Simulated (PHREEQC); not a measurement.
0.54 g of hydrous ferric oxide (600 m²/g; 0.2 weak and 0.005 strong sites per Fe, Dzombak-Morel constants, diffuse double layer) in 1 kg of water with 0.001 mol/kgw of an inert sodium salt, at 25 °C; the pH is set by adding NaOH or the inert anion's acid. Oxygen is held at 0.21 atm. The system is closed to CO2. No solid was allowed to form.

Base run: PHREEQC, ion-association model, wateq4f.dat. Each further column changes one thing. The table gives surface charge σ (C/m²).

```
pH      base  background salt from 0.001 to 0.0001 mol/kgw  oxide from 0.54 to 2.7 g/kgw  0.0009 mol/kgw CdCl2 added
----  ------  --------------------------------------------  ----------------------------  --------------------------
4      0.123                                         0.078                         0.147                       0.169
5      0.052                                         0.022                         0.058                         ___
5.5    0.032                                         0.012                           ___                       0.053
6.5    0.011                                         0.004                         0.011                       0.022
7      0.006                                           ___                         0.006                         ___
8      0.000                                         0.000                         0.000                       0.012
9     -0.004                                        -0.001                        -0.004                       0.011
9.5   -0.009                                        -0.003                        -0.009                       0.010
10.5  -0.029                                        -0.018                        -0.031                       0.006
11    -0.055                                           ___                           ___                       0.003
12    -0.201                                        -0.197                        -0.207                      -0.010
```

Problem. Fill in the missing entries.

Solution. 
- 5, 0.0009 mol/kgw CdCl2 added: 0.081
- 5.5, oxide from 0.54 to 2.7 g/kgw: 0.035
- 7, background salt from 0.001 to 0.0001 mol/kgw: 0.002
- 7, 0.0009 mol/kgw CdCl2 added: 0.016
- 11, background salt from 0.001 to 0.0001 mol/kgw: -0.044
- 11, oxide from 0.54 to 2.7 g/kgw: -0.059

 In at least one series the solution becomes supersaturated in solids that the run did not let form, among them Cd(OH)2.
